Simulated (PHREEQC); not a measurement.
Leach liquor: an equilibrium model

A solution holds 0.039 mol HCl, 0.0023 mol FeSO4 and 0.00089 mol Fe2(SO4)3 per kg of water, at 25 °C. Closed to the air; pH follows from the charge balance.

All values are PHREEQC results (ion-association model, phreeqc.dat), not measurements.

Question: Give the saturation index SI = log(IAP/K) of Goethite (FeOOH), Melanterite (FeSO4:7H2O), Hematite (Fe2O3), before anything precipitates. Which could form?

Answer: Goethite +1.54; Melanterite -3.98; Hematite +5.10. Supersaturated: Goethite, Hematite. (pH 1.51.)

A positive SI says that a solid can form, not how fast.
